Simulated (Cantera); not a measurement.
A freely propagating, adiabatic, planar premixed flame of C2H4 : O2 : N2 = 1 : 3.06 : 12.6 (molar parts), equivalence ratio 0.98, unburnt at 523 K and 82.5 Torr; mixture-averaged transport, grid criteria slope 0.08 and curve 0.16, no radiation.

Cantera simulation using GRI-Mech 3.0 (53 species, 325 reactions); the numbers are that mechanism's predictions, not measurements. GRI-Mech 3.0 was tuned for natural gas; its chemistry of ethylene as a main component is partial and can be far from experiment. Burning velocities carry a grid error of a few per cent, more on coarse grids.

Q: What does this change do: inlet temperature 523 to 700 K?

A: 
| quantity | before | after |
|---|---|---|
| laminar burning velocity | 221 cm/s | 375 cm/s |
| thermal thickness | 2.17 mm | 2.14 mm |
| peak x(H2O2) | 3.41e-5 | 4.93e-5 |
| peak x(CH3) | 0.00104 | 0.00114 |
| peak x(C2H2) | 0.00227 | 0.00271 |
| peak x(CH2CO) | 0.00246 | 0.00308 |
